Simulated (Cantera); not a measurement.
Charge: 1 mol SiHCl3, 2 mol CH4, 1000 mol H2, 0.1 mol HCl.

Equilibrium computed with Cantera from the NASA thermochemical tables; the gas is ideal and each condensed phase is pure. Candidate condensed phases: C, C6H6, C7H8, C8H18, Si, SiC; 109 gas species. The tables' values for SiCl3 are old estimates. The numbers say what is thermodynamically allowed, not how fast it happens.

Stable condensed phases, one row left out:

```
T in K \ P in Pa
            100    200    400    790   1600   3200   6300  13000  25000  50000 100000
   2473       A      A      A      A      A      A      A      A      A      A      A
   2373       A      A      A      A      A      A      A      A      A      A      A
   2273       A      A      A      A      A      A      A      A      A      B      B
   2173       A      A      A      A      A      A      B      B      B      B      B
   2073       A      A      A      A      B      B      B      B      B      B      B
   1973       C      D      D      B      B      B      B      B      B      B      B
   1873       D      D      D      D      D      D      D      D      D      D      B
   1773       D      D      D      D      D      D      D      D      D      D      B
   1673       D      D      D      D      D      D      D      D      D      D      B
   1473       D      D      D      D      D      D      D      D      D      B      B
   1373       D      D      D      D      D      D      D      D      B      B      B
   1273       D      D      D      D      D      D      D      B      B      B      B
   1173       D      D      D      D      D      D      B      B      B      B      B
```

A: gas only; B: SiC; C: C; D: C + SiC.

Give the row for 1573 K.

100: C + SiC; 200: C + SiC; 400: C + SiC; 790: C + SiC; 1600: C + SiC; 3200: C + SiC; 6300: C + SiC; 13000: C + SiC; 25000: C + SiC; 50000: C + SiC; 100000: SiC.
